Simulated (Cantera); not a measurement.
## Ignition delay

Mixture: 3.62 % C2H4, 17.5 % O2, 78.9 % N2, equivalence ratio 0.62, at 3100000 Pa, adiabatic and at constant pressure. Ignition delay is the time to a rise of 400 K.

Detailed kinetics in Cantera: GRI-Mech 3.0 (53 species, 325 reactions). GRI-Mech 3.0 was tuned for natural gas; its chemistry of ethylene as a main component is partial and can be far from experiment. The pressure lies above the range GRI-Mech 3.0 was tuned for (to about 10 atm).

| T0 (K) | delay (ms) |
|---|---|
| 1225 | 0.742 |
| 1300 | 0.169 |
| 1375 | 0.0431 |
| 1450 | 0.0126 |
| 1525 | 0.00458 |

```yaml
apparent activation energy between 1375 and 1525 K: 260 kJ/mol
```
